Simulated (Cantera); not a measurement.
Source: NASA polynomial tables (part measured, part estimated), evaluated in Cantera. Values are per mole of reaction as written; species without (g) are pure solids or liquids, kept so even where they would boil at 1 bar.

Question: Between 300 and 1100 K, where is each reaction favourable under standard conditions?
- 2 CH3Cl(g) + 6 FeCl3 = 6 FeCl2 + 2 CCl4(g) + 3 H2(g)
- 4 CHCl3(g) + 4 Fe = C2H4(g) + 2 C + 2 Fe2Cl6(g)

Answer: 
- 2 CH3Cl(g) + 6 FeCl3 = 6 FeCl2 + 2 CCl4(g) + 3 H2(g): ΔG° is 199 kJ at 300 K and 99 kJ at 1100 K; it stays positive (K < 1). ΔH° is 254 kJ and ΔS° 141 J/K at 1100 K.
- 4 CHCl3(g) + 4 Fe = C2H4(g) + 2 C + 2 Fe2Cl6(g): ΔG° is -848 kJ at 300 K and -865 kJ at 1100 K; it stays negative (K > 1). ΔH° is -867 kJ and ΔS° -2 J/K at 1100 K.
